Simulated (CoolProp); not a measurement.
A simple Rankine cycle with isopentane: condensing at 320.15 K, boiler at 2.15 MPa, turbine inlet 436.6 K, turbine efficiency 0.8, pump efficiency 0.6, no recuperator. Each further row changes one setting.

Values from CoolProp's reference Helmholtz-energy equation of state, Lemmon 2006. It is a short technical equation, of lower accuracy than the large ones.

```csv
case,thermal efficiency (%),net work (kJ/kg),heat in (kJ/kg),turbine exit temperature (K),volume ratio over the turbine
as stated,…,70.2,502,…,14.8
turbine inlet 456.6 K,13.8,77.6,561,398.5,13.4
condensing temperature 312.15 K,15.0,…,521,369.3,18.8
boiler pressure 1.5 MPa,12.5,66.3,531,389.6,…
turbine efficiency 0.7,12.1,60.8,502,…,15.0
```

### Question
Some entries are withheld; supply them.

### Answer

- as stated, thermal efficiency (%): 14.0
- as stated, turbine exit temperature (K): 373.8
- condensing temperature 312.15 K, net work (kJ/kg): 78.1
- boiler pressure 1.5 MPa, volume ratio over the turbine: 8.79
- turbine efficiency 0.7, turbine exit temperature (K): 378.4
